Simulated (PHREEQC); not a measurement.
Predominance of Mn at 25 °C: total Mn 1e-05 mol/kgw, Br 0.0065, in an inert sodium salt; pH is set by adding NaOH or an inert acid, and the ionic strength runs from 0.021 to 0.16 mol/kgw over the map. No CO2 enters from the air. The second axis is pe, inside the stability field of water, with full redox equilibrium. Only these solids could form: Pyrochroite, Pyrolusite, Manganite, Hausmannite, Bixbyite.  Each point names the form that holds most of the Mn.

Equilibrium calculation in PHREEQC: ion-association model, wateq4f.dat.

Q: Which form predominates at each of these points? (1) pH 1, pe 5 (Eh 0.30 V); (2) pH 8, pe 11 (Eh 0.65 V); (3) pH 10, pe 8 (Eh 0.47 V); (4) pH 13, pe -1 (Eh -0.06 V); (5) pH 13, pe -2.5 (Eh -0.15 V); (6) pH 13, pe -11.5 (Eh -0.68 V); (7) pH 13, pe -8.5 (Eh -0.50 V).

A: (1) Mn+2; (2) Pyrolusite (solid); (3) Pyrolusite (solid); (4) Hausmannite (solid); (5) Hausmannite (solid); (6) Pyrochroite (solid); (7) Pyrochroite (solid).

Phases and species missing from the database can't appear, and slow reactions may keep a real system off this map.  Bromine and chlorine redox is not in the database.
